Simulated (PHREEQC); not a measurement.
Predominance of Pb at 10 °C: total Pb 5e-06 mol/kgw, in an inert sodium salt; pH is set by adding NaOH or an inert acid, and the ionic strength runs from 0.0010 to 0.53 mol/kgw over the map. No CO2 enters from the air. The second axis is log10 of total S(6) in mol/kgw; Pb is present as Pb, under 0.21 atm of O2. The run lets Litharge, Anglesite, Larnakite precipitate or redissolve, and no other solid.  Each point names the form that holds most of the Pb.

The numbers come from PHREEQC with the ion-association model, wateq4f.dat.

```
log total S(6) | pH from 1 to 9 in steps of 0.5
  -0.9 | B B B B B B B B B B B B B B C C C
 -1.32 | A B B B B B B B B B B B B B C C C
 -1.73 | A A B B B B B B B B B B B C C C C
 -2.15 | A A A A B B B B B B B B B C C C C
 -2.57 | A A A A A A A A A A A A A C C C C
 -2.98 | A A A A A A A A A A A A A C C C C
  -3.4 | A A A A A A A A A A A A A A C C C
 -3.82 | A A A A A A A A A A A A A A C C C
 -4.23 | A A A A A A A A A A A A A A D D D
 -4.65 | A A A A A A A A A A A A A A D D D
 -5.07 | A A A A A A A A A A A A A A D D D
 -5.48 | A A A A A A A A A A A A A A D D D
  -5.9 | A A A A A A A A A A A A A A D D D
```

Key: A = Pb+2, B = PbSO4 (aq), C = Larnakite (solid), D = PbOH+.

Phases and species missing from the database can't appear, and slow reactions may keep a real system off this map. Away from 25 °C the constants follow the database's enthalpies or fits; those with neither stay at their 25 °C values.
